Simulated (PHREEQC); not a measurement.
## Alkaline etch or developer: speciation

A solution holds 0.67 mol NH3, 0.0014 mol H4SiO4 and 0.00055 mol K3PO4 per kg of water, at 10 °C. Closed to the air; pH follows from the charge balance.

Equilibrium calculation in PHREEQC: ion-association model, phreeqc.dat.

### Question
Give the saturation index SI = log(IAP/K) of Quartz (SiO2), SiO2(a) (SiO2), Chalcedony (SiO2), before anything precipitates. Which could form?

### Answer
Quartz -0.58; SiO2(a) -1.96; Chalcedony -1.06. All of them are undersaturated. (pH 11.98.)

At this temperature some constants are extrapolated from 25 °C, and those without enthalpy data are left unchanged.

A positive SI says that a solid can form, not how fast.
